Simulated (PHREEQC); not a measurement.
Predominance of Mn at 25 °C: total Mn 0.0004 mol/kgw, F 0.00072, in an inert sodium salt; pH is set by adding NaOH or an inert acid, and the ionic strength runs from 0.014 to 0.15 mol/kgw over the map. No CO2 enters from the air. The second axis is pe, inside the stability field of water, with full redox equilibrium. The run lets Pyrochroite, Pyrolusite, Manganite, Hausmannite, Bixbyite precipitate or redissolve, and no other solid.  Each point names the form that holds most of the Mn.

Computed with PHREEQC (ion-association model, wateq4f.dat).

At pe = 17, how does the predominant form change with pH (grid from 1 to 3, step 1)?

Mn+2 at pH 1 to 2; Pyrolusite (solid) at pH 3.

At pe = 1, how does the predominant form change with pH (grid from 1 to 13, step 1)?

Mn+2 at pH 1 to 8; Hausmannite (solid) at pH 9 to 13.

Phases and species missing from the database can't appear, and slow reactions may keep a real system off this map.
